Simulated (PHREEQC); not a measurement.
Predominance of As at 25 °C: total As 0.0006 mol/kgw, in an inert sodium salt; pH is set by adding NaOH or an inert acid, and the ionic strength runs from 0.0028 to 0.14 mol/kgw over the map. No CO2 enters from the air. The second axis is pe, inside the stability field of water, with full redox equilibrium. Only these solids could form: Arsenolite, As_native.  Each point names the form that holds most of the As.

The numbers come from PHREEQC with the ion-association model, wateq4f.dat.

Question: Which form predominates at each of these points? (1) pH 9, pe 6.5 (Eh 0.38 V); (2) pH 4, pe 8 (Eh 0.47 V); (3) pH 1, pe 5 (Eh 0.30 V); (4) pH 4, pe -2.5 (Eh -0.15 V); (5) pH 7, pe -5.5 (Eh -0.33 V); (6) pH 6, pe -1 (Eh -0.06 V).

Answer: (1) HAsO4-2; (2) H2AsO4-; (3) H3AsO3 (aq); (4) As_native (solid); (5) As_native (solid); (6) H3AsO3 (aq).

Phases and species missing from the database can't appear, and slow reactions may keep a real system off this map.
